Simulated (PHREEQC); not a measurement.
Solution (65 °C): 0.013 mol KH2PO4, 0.00051 mol HNO3 and 0.00034 mol ZnSO4 per kg of water. Closed to the air; pH follows from the charge balance.

Model: ion-association model, wateq4f.dat, run in PHREEQC.

Task: Give the saturation index SI = log(IAP/K) of Zincite(c) (ZnO), Goslarite (ZnSO4:7H2O), before anything precipitates. Which could form?

Result: Zincite(c) -5.25; Goslarite -5.78. All of them are undersaturated. (pH 3.85.)

H3PO4, which wateq4f.dat lacks, is added to it with the constant of phreeqc.dat. Away from 25 °C the constants follow the database's enthalpies or fits; those with neither stay at their 25 °C values. The database has no phosphate complexes of Zn.

A positive SI says that a solid can form, not how fast.
